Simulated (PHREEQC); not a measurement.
Solution (38 °C): 0.0021 mol/kgw HF, 0.057 mol/kgw NH4F and 0.00015 mol/kgw H4SiO4. Closed to the air; pH follows from the charge balance.

The numbers come from PHREEQC with the ion-association model, phreeqc.dat.

### Question
Give the saturation index SI = log(IAP/K) of Quartz (SiO2), Chalcedony (SiO2), SiO2(a) (SiO2), before anything precipitates. Which could form?

### Answer
Quartz -2.60; Chalcedony -2.99; SiO2(a) -3.79. All of them are undersaturated. (pH 4.85.)

Constants without temperature data keep their 25 °C values here. SiF6-2 is the database's only silicon fluoride.

A positive SI says that a solid can form, not how fast.
